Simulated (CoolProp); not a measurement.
A single-stage vapour-compression cycle with the fluid: evaporating at 193.15 K (dew point), condensing at 235.15 K (bubble point), superheat 2 K, subcooling 0 K, compressor efficiency 0.6, no pressure losses. The same conditions are run with several fluids, on thermodynamics alone (safety and materials aside).

Values from CoolProp's reference Helmholtz-energy equation of state of each fluid (C2F6 (R116): Lemmon 2006; nitrous oxide: Lemmon 2006; ethylene: Smukala 2000; R115: Lemmon 2016; CHF3 (R23): Penoncello 2003; hydrogen chloride: Thol 2018).

```
fluid              cooling COP  pressure ratio  discharge temperature (K)  refrigerating effect (kJ/kg)  volumetric capacity (kJ/m³)
-----------------  -----------  --------------  -------------------------  ----------------------------  ---------------------------
C2F6 (R116)               2.09            6.35                      258.1                          77.0                          623
nitrous oxide             2.18            6.15                      355.6                           291                         1340
ethylene                  2.12            4.53                      315.2                           336                         2130
R115                      2.29            10.4                      269.1                           103                          102
CHF3 (R23)                2.20            6.69                      322.2                           184                          946
hydrogen chloride         2.16            6.17                      408.2                           369                         1140
```
